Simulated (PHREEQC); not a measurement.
Predominance of As at 25 °C: total As 4e-06 mol/kgw, F 0.00068, in an inert sodium salt; pH is set by adding NaOH or an inert acid, and the ionic strength runs from 0.10 to 0.25 mol/kgw over the map. No CO2 enters from the air. The second axis is pe, inside the stability field of water, with full redox equilibrium. The run lets Arsenolite, As_native precipitate or redissolve, and no other solid.  Each point names the form that holds most of the As.

All values are PHREEQC results (ion-association model, wateq4f.dat), not measurements.

Question: At pe = 10, how does the predominant form change with pH (grid from 1 to 10, step 1)?

Answer: H3AsO4 (aq) at pH 1 to 2; H2AsO4- at pH 3 to 6; HAsO4-2 at pH 7 to 10.

Question: At pe = 0, how does the predominant form change with pH (grid from 1 to 13, step 1)?

Answer: As_native (solid) at pH 1 to 2; H3AsO3 (aq) at pH 3 to 7; HAsO4-2 at pH 8 to 11; AsO4-3 at pH 12 to 13.

Phases and species missing from the database can't appear, and slow reactions may keep a real system off this map.
